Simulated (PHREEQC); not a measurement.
2.8 g of hydrous ferric oxide (600 m²/g; 0.2 weak and 0.005 strong sites per Fe, Dzombak-Morel constants, diffuse double layer) in 1 kg of water with 0.001 mol/kgw of an inert sodium salt and 0.0019 mol/kgw Ag2SO4 and 0.017 mol/kgw MgCl2, at 25 °C; the pH is set by adding NaOH or the inert anion's acid. Oxygen is held at 0.21 atm. No CO2 enters from the air. Precipitation was switched off in this run.

Base run: PHREEQC, ion-association model, wateq4f.dat. Each further column changes one thing. The table gives S sorbed (%).

```csv
pH,base,no electrostatic term (-no_edl),background salt from 0.001 to 0.0001 mol/kgw,oxide from 2.8 to 14 g/kgw
3,98.1,0.5,98.2,100.0
4,97.3,0.5,97.4,100.0
5,89.9,0.5,90.0,99.8
5.5,78.6,0.5,78.7,99.4
6.5,40.9,0.5,41.0,90.3
7.5,22.7,0.2,22.8,64.4
8.5,9.1,0.0,9.2,27.5
9,3.7,0.0,3.7,10.7
10,0.4,0.0,0.4,1.0
11,0.0,0.0,0.0,0.1
```

In at least one series the solution becomes supersaturated in solids that the run did not let form, among them Brucite, Cerargyrite, Ag2O. The oxide is taken as insoluble; below pH 4 it would dissolve.
